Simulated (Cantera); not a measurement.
Charge: 1 mol c-C₄F₈, 0.15 mol H₂, equilibrated at 2477 °C and 82.5 Torr.

Equilibrium computed with Cantera from the NASA thermochemical tables; the gas is ideal and each condensed phase is pure. Candidate condensed phases: C, C₆H₆, C₇H₈, C₈H₁₈; 95 gas species. The feed counts by its element totals alone. The tables' values for C₂F₄ are old estimates; treat these amounts as uncertain. Gases not in the tables: C₂F₆ and larger saturated fluorocarbons. The numbers say what is thermodynamically allowed, not how fast it happens.

Base state: CF₂ 0.455, F 0.423, HF 0.0581, CF 0.0277, CF₄ 0.0240, CF₃ 0.0120, C₃ 0.000153, C₂F₂ 0.000118 (mole fractions); condensed: C(graphite).

What changes in the equilibrium state with this change: H₂ from 0.15 to 0.23 mol?


```json
[
 {"species": "CF₂", "before": "0.455", "after": "0.437"},
 {"species": "F", "before": "0.423", "after": "0.415"},
 {"species": "HF", "before": "0.0581", "after": "0.0877"},
 {"species": "CF₄", "before": "0.0240", "after": "0.0221"},
 {"species": "CF₃", "before": "0.0120", "after": "0.0113"},
 {"species": "CF", "before": "0.0277", "after": "0.0271"},
 {"species": "H", "before": "2.21e-5", "after": "3.40e-5"},
 {"species": "C₂F₄", "before": "1.33e-5", "after": "1.22e-5"},
 {"species": "C₂F₂", "before": "0.000118", "after": "0.000113"},
 {"species": "C(graphite), mol", "before": "1.32", "after": "1.39"}
]
```
